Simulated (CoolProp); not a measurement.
A single-stage vapour-compression cycle with CHF3 (R23): evaporating at 197.15 K (dew point), condensing at 233.15 K (bubble point), superheat 5 K, subcooling 2 K, compressor efficiency 0.75, no pressure losses. Each further row changes one setting.

Values from CoolProp's reference Helmholtz-energy equation of state, Penoncello 2003.

```json
[
 {"case": "as stated", "cooling COP": "3.42", "pressure ratio": "4.98", "discharge temperature (K)": "292.5", "refrigerating effect (kJ/kg)": "194", "volumetric capacity (kJ/m³)": "1200"},
 {"case": "evaporating temperature 202.15 K", "cooling COP": "(withheld)", "pressure ratio": "3.84", "discharge temperature (K)": "(withheld)", "refrigerating effect (kJ/kg)": "196", "volumetric capacity (kJ/m³)": "1550"},
 {"case": "condensing temperature 228.15 K", "cooling COP": "4.08", "pressure ratio": "4.12", "discharge temperature (K)": "281.1", "refrigerating effect (kJ/kg)": "200", "volumetric capacity (kJ/m³)": "1240"},
 {"case": "subcooling 7 K", "cooling COP": "(withheld)", "pressure ratio": "4.98", "discharge temperature (K)": "292.5", "refrigerating effect (kJ/kg)": "200", "volumetric capacity (kJ/m³)": "1240"},
 {"case": "superheat 15 K", "cooling COP": "3.35", "pressure ratio": "4.98", "discharge temperature (K)": "305.3", "refrigerating effect (kJ/kg)": "201", "volumetric capacity (kJ/m³)": "(withheld)"},
 {"case": "compressor efficiency 0.65", "cooling COP": "2.96", "pressure ratio": "4.98", "discharge temperature (K)": "303.5", "refrigerating effect (kJ/kg)": "194", "volumetric capacity (kJ/m³)": "1200"}
]
```

What belongs in the gaps?


- evaporating temperature 202.15 K, cooling COP: 4.17
- evaporating temperature 202.15 K, discharge temperature (K): 282.7
- subcooling 7 K, cooling COP: 3.54
- superheat 15 K, volumetric capacity (kJ/m³): 1170
